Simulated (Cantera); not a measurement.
## Adiabatic ignition

An adiabatic, constant-pressure homogeneous reactor starts with 2.66 % C₂H₄, 20.5 % O₂, 76.9 % N₂, equivalence ratio 0.39, at 1248 K and 1.01 bar.

Computed with Cantera and GRI-Mech 3.0 (53 species, 325 reactions). GRI-Mech 3.0 was tuned for natural gas; its chemistry of ethylene as a main component is partial and can be far from experiment.

```
t (s)     T (K)   x C₂H₄   x O₂     x NO₂     x CH₄      x CO      x OH    x CO₂
--------  -----  -------  -----  --------  --------  --------  --------  -------
2.00e-6    1248   0.0266  0.205    <1e-12    <1e-12    <1e-12    <1e-12   <1e-12
9.28e-6    1248   0.0266  0.205    <1e-12    <1e-12  1.70e-11  3.72e-12   <1e-12
4.31e-5    1248   0.0266  0.205    <1e-12  2.13e-11   1.71e-9  1.84e-10   <1e-12
0.000200   1535  0.00713  0.170  1.56e-10  0.000280    0.0250   0.00127  0.00233
0.000928   2131   <1e-12  0.123   5.13e-8    <1e-12   0.00225   0.00450   0.0508
0.00431    2164   <1e-12  0.124   1.40e-7    <1e-12  0.000700   0.00271   0.0524
0.0200     2163   <1e-12  0.124   4.35e-7    <1e-12  0.000695   0.00270   0.0524
0.0928     2161   <1e-12  0.123   1.72e-6    <1e-12  0.000684   0.00266   0.0524
0.431      2153   <1e-12  0.121   5.71e-6    <1e-12  0.000651   0.00257   0.0525
2.00       2147   <1e-12  0.120   8.63e-6    <1e-12  0.000628   0.00250   0.0525
```
x: mole fraction; the columns are a selection and need not sum to one.

The time of steepest temperature rise is 0.207 ms. The temperature at 2.00 s comes out as 2147 K and the equilibrium temperature is 2147 K. The x(C₂H₄) at 2.00 s comes out as <1e-12 (gas-phase equilibrium <1e-12), the x(O₂) at 2.00 s is 0.120 (gas-phase equilibrium 0.120) and the x(NO₂) at 2.00 s is 8.63e-6 (gas-phase equilibrium 8.68e-6).
